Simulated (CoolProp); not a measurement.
A simple Rankine cycle with diethyl ether: condensing at 320.15 K, boiler at 0.458 MPa, turbine inlet 373.2 K, turbine efficiency 0.85, pump efficiency 0.6, no recuperator. Each further row changes one setting.

Computed with CoolProp (reference Helmholtz-energy equation of state, Thol 2014).

```csv
case,thermal efficiency (%),net work (kJ/kg),heat in (kJ/kg),turbine exit temperature (K),volume ratio over the turbine
as stated,7.8,33.7,434,348.9,2.95
turbine inlet 393.2 K,7.6,36.2,474,369.3,2.93
condensing temperature 312.15 K,9.3,42.0,453,343.5,3.83
boiler pressure 0.321 MPa,5.4,23.5,439,357.5,2.05
turbine efficiency 0.75,6.8,29.7,434,351.1,2.98
```
